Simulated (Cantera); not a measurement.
Input (Python, Cantera):

```python
import numpy as np
import cantera as ct

gas = ct.Solution("gri30.yaml")
gas.TPX = 625, 250000, {'C2H4': 1, 'O2': 2.14, 'N2': 8.06, 'CO2': 0.49}
flame = ct.FreeFlame(gas, width=0.021)
flame.set_refine_criteria(ratio=3, slope=0.08, curve=0.16)
flame.transport_model = "mixture-averaged"
flame.solve(loglevel=0, auto=True)
flame.transport_model = "multicomponent"
flame.soret_enabled = True
flame.solve(loglevel=0, refine_grid=True)
z, T = flame.grid, flame.T
thick = (T[-1] - T[0]) / np.gradient(T, z).max()
show = ['C2H4', 'O2', 'CO2', 'NO', 'H2O2', 'CH2CO']
print(f"laminar burning velocity  {flame.velocity[0] * 100:.3f} cm/s")
print(f"burnt temperature         {T[-1]:.1f} K")
print(f"thermal thickness         {thick * 1e3:.4f} mm")
print(f"grid points               {len(z)}")
z0 = z[flame.heat_release_rate.argmax()]
print(f"{'z/mm':>9s}{'T/K':>9s}{'u/(m/s)':>9s}" + "".join(f"{s:>11s}" for s in show))
rows = []
for k in (-3, -2, -1.5, -1, -0.5, -0.25, 0, 0.25, 0.5, 1, 2, 4, 8):
    zz = z0 + k * thick
    rows.append([k * thick, np.interp(zz, z, T), np.interp(zz, z, flame.velocity),
                 *(np.interp(zz, z, flame.X[gas.species_index(s)]) for s in show)])
    print(f"{rows[-1][0] * 1e3:9.3f}{rows[-1][1]:9.1f}{rows[-1][2]:9.3f}" + "".join(f"{x:11.3e}" for x in rows[-1][3:]))
```

It prints:

```
laminar burning velocity  204.277 cm/s
burnt temperature         2375.2 K
thermal thickness         0.1045 mm
grid points               149
     z/mm      T/K  u/(m/s)       C2H4         O2        CO2         NO       H2O2      CH2CO
   -0.313    625.0    2.044  8.550e-02  1.830e-01  4.189e-02  3.410e-11  4.438e-08  6.188e-09
   -0.209    625.4    2.047  8.541e-02  1.827e-01  4.186e-02  4.079e-10  5.257e-07  1.207e-07
   -0.157    627.6    2.058  8.524e-02  1.822e-01  4.182e-02  2.755e-09  3.437e-06  1.269e-06
   -0.104    642.6    2.115  8.464e-02  1.804e-01  4.187e-02  2.140e-08  2.281e-05  1.469e-05
   -0.052    861.1    2.880  7.483e-02  1.594e-01  4.314e-02  6.159e-07  2.086e-04  6.421e-04
   -0.026   1238.1    4.231  5.127e-02  1.212e-01  4.572e-02  2.768e-06  2.373e-04  3.065e-03
    0.000   1648.2    5.778  2.088e-02  7.508e-02  5.035e-02  8.007e-06  2.273e-05  4.479e-03
    0.026   1935.2    6.898  4.192e-03  4.080e-02  5.606e-02  1.899e-05  1.542e-06  2.006e-03
    0.052   2088.9    7.487  4.073e-04  2.103e-02  6.224e-02  3.555e-05  4.916e-07  4.339e-04
    0.104   2173.7    7.780  1.031e-06  7.124e-03  7.327e-02  6.487e-05  2.041e-07  8.380e-06
    0.209   2212.9    7.884  2.553e-11  3.294e-03  8.211e-02  8.487e-05  1.546e-07  6.163e-09
    0.418   2254.5    8.006  2.627e-15  2.210e-03  8.471e-02  9.443e-05  1.180e-07  8.844e-13
    0.836   2298.7    8.139  2.702e-16  1.321e-03  8.576e-02  1.032e-04  8.185e-08  2.963e-15
```

Computed with Cantera and GRI-Mech 3.0 (53 species, 325 reactions). GRI-Mech 3.0 was tuned for natural gas; its chemistry of ethylene as a main component is partial and can be far from experiment. Burning velocities carry a grid error of a few per cent, more on coarse grids.
